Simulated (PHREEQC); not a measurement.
A solution holds 5.1 mmol/kgw Na2HAsO4, at 25 °C. Closed to the air; pH follows from the charge balance.

Computed with PHREEQC (ion-association model, wateq4f.dat).

Each row changes one thing in this solution. Precipitation was switched off in this run.

| case | pH | ionic strength (mol/kgw) |
|---|---|---|
| as made | 9.10 | 0.0153 |
| 8.8e-05 mol/kgw NaF added | 9.10 | ? |
| diluted 10-fold with water | 8.86 | ? |
| diluted 2-fold with water | 9.07 | 0.00765 |
| Na2HAsO4 from 0.0051 to 0.00255 mol/kgw | 9.07 | 0.00765 |
| Na2HAsO4 replaced by NaOH at the same molality | ? | 0.00510 |
| temperature from 25 to 30 °C | 9.04 | 0.0153 |
| 0.0013 mol/kgw Na2CO3 added | ? | 0.0192 |
| diluted 5-fold with water | 8.97 | ? |

Q: Fill in the missing entries.

A: 
- 8.8e-05 mol/kgw NaF added, ionic strength (mol/kgw): 0.0154
- diluted 10-fold with water, ionic strength (mol/kgw): 0.00152
- Na2HAsO4 replaced by NaOH at the same molality, pH: 11.67
- 0.0013 mol/kgw Na2CO3 added, pH: 10.23
- diluted 5-fold with water, ionic strength (mol/kgw): 0.00305
